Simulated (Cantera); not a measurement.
An isothermal, constant-pressure homogeneous reactor starts with 0.417 % C2H4, 0.367 % O2, 99.2 % N2, equivalence ratio 3.4, at 1148 K and 280000 Pa.

Detailed kinetics in Cantera: GRI-Mech 3.0 (53 species, 325 reactions). GRI-Mech 3.0 was tuned for natural gas; its chemistry of ethylene as a main component is partial and can be far from experiment.

x: mole fraction; the columns are a selection and need not sum to one.

```tsv
t (s)	x C2H4	x O2	x NO	x CH2CO	x HO2
0.000400	0.00417	0.00367	<1e-12	4.14e-11	4.18e-11
0.00120	0.00417	0.00367	<1e-12	…	…
0.00361	0.00294	0.00251	8.47e-10	0.000259	5.20e-6
0.0109	0.00201	0.00135	1.11e-9	0.000209	1.66e-6
0.0326	0.00144	0.000620	8.95e-10	0.000112	5.28e-7
0.0981	…	…	5.48e-10	…	…
0.295	0.000783	6.58e-5	3.13e-10	2.27e-5	2.44e-8
0.886	0.000603	1.92e-5	2.15e-10	8.22e-6	3.63e-9
2.66	0.000473	5.01e-6	1.75e-10	2.24e-6	4.31e-10
8.00	0.000375	9.33e-7	1.49e-10	3.85e-7	3.97e-11
```

Task: Some entries are withheld; supply them.

Result: 
- 0.00120, x CH2CO: 2.24e-8
- 0.00120, x HO2: 2.26e-8
- 0.0981, x C2H4: 0.00104
- 0.0981, x O2: 0.000217
- 0.0981, x CH2CO: 5.24e-5
- 0.0981, x HO2: 1.29e-7
